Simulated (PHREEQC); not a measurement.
Metal-bearing waste water: speciation

Make-up at 25 °C: 15.5 mmol/kgw Pb(NO3)2 and 10 mmol/kgw H3AsO4. Closed to the air; pH follows from the charge balance.

The numbers come from PHREEQC with the ion-association model, wateq4f.dat.

Problem. Give the saturation index SI = log(IAP/K) of Pb(OH)2 (Pb(OH)2), Pb3(AsO4)2 (Pb3(AsO4)2), before anything precipitates. Which could form?

Solution. Pb(OH)2 -5.74; Pb3(AsO4)2 -4.28. All of them are undersaturated. (pH 2.32.)

The database has no arsenate complexes of Pb.

A positive SI says that a solid can form, not how fast.
